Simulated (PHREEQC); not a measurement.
PHREEQC input (Pitzer model, pitzer.dat):

```
SOLUTION 1
  temp 25
  units mol/kgw
  pH 7 charge
  B 0.36
END
```

Output:

```
Initial solution 1.

-----------------------------Solution composition------------------------------

	Elements           Molality       Moles

	B                 3.600e-01   3.600e-01

----------------------------Description of solution----------------------------

                                       pH  =   4.341      Charge balance
                                       pe  =   4.000
    Specific Conductance (µS/cm,  25°C)  = 14
                        Density (g/cm³)  =   1.00509
                               Volume (L)  =   1.01708
                        Activity of water  =   0.994
                 Ionic strength (mol/kgw)  =   4.302e-05
                       Mass of water (kg)  =   1.000e+00
                 Total alkalinity (eq/kg)  =   4.049e-13
                       Temperature (°C)  =  25.00
                  Electrical balance (eq)  =  -4.049e-13
 Percent error, 100*(Cat-|An|)/(Cat+|An|)  =  -0.00
                               Iterations  =  15
                         Gamma iterations  =   3
                      Osmotic coefficient  =   0.99998
                         Density of water  =   0.99704
                                  Total H  = 1.120923e+02
                                  Total O  = 5.658615e+01

----------------------------Distribution of species----------------------------

                                                    MacInnes  MacInnes
                                MacInnes       Log       Log       Log    mole V
   Species          Molality    Activity  Molality  Activity     Gamma  cm³/mol

   H+              4.302e-05   4.559e-05    -4.366    -4.341     0.025      0.00
   OH-             2.373e-10   2.206e-10    -9.625    -9.656    -0.032     -4.13
   H2O             5.551e+01   9.935e-01     1.744    -0.003     0.000     18.07
B             3.600e-01
   B(OH)3          3.599e-01   3.599e-01    -0.444    -0.444    -0.000     39.23
   B3O3(OH)4-      3.816e-05   3.071e-05    -4.418    -4.513    -0.094     (0)
   B(OH)4-         4.867e-06   4.524e-06    -5.313    -5.345    -0.032     (0)
   B4O5(OH)4-2     7.108e-10   6.045e-10    -9.148    -9.219    -0.070     (0)

------------------------------Saturation indices-------------------------------

  Phase               SI** log IAP   log K(298 K,   1 atm)

  Boric_acid,s     -0.41     -0.44   -0.03  B(OH)3
  H2O(g)           -1.51     -0.00    1.50  H2O

**For a gas, SI = log10(fugacity). Fugacity = pressure * phi / 1 atm.
  For ideal gases, phi = 1.
```

This is a speciation only: nothing precipitates in the calculation. Rows of some solids may be left out of the saturation table. The pe isn't typed and stays at its default of 4, so the indices of metals, sulfur and redox gases mean little. The printed conductance leaves out ions that have no diffusion coefficient in the database.
